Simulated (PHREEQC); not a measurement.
0.084 mol of Pyrite (FeS2) reacts with 1 kg of water holding 1.2 mmol/kgw NaHCO3 and 5.5 mmol/kgw Na2SO4 at 25 °C by the database's rate law, with log area 1.5 (m² per mol), exponents 0.67, 0.5 (O2) and -0.11 (H+). O2 is buffered at 0.21 atm. The system is closed to CO2. Nothing may precipitate in this run.

Base run: PHREEQC, ion-association model, phreeqc.dat. Each further column changes one thing. The table gives pH.

| time (s) | base | surface area ten times larger |
|---|---|---|
| 3120000 | 3.01 | 2.14 |
| 6250000 | 2.72 | 1.93 |
| 9380000 | 2.56 | 1.83 |
| 1.25e7 | 2.45 | 1.76 |
| 1.88e7 | 2.31 | 1.68 |
| 2.19e7 | 2.26 | 1.65 |
| 2.50e7 | 2.21 | 1.63 |
| 2.81e7 | 2.17 | 1.61 |
| 3.12e7 | 2.14 | 1.60 |
| 3.44e7 | 2.11 | 1.59 |
| 4.06e7 | 2.06 | 1.58 |
| 4.38e7 | 2.04 | 1.58 |
| 4.69e7 | 2.01 | 1.57 |
| 5.00e7 | 2.00 | 1.57 |
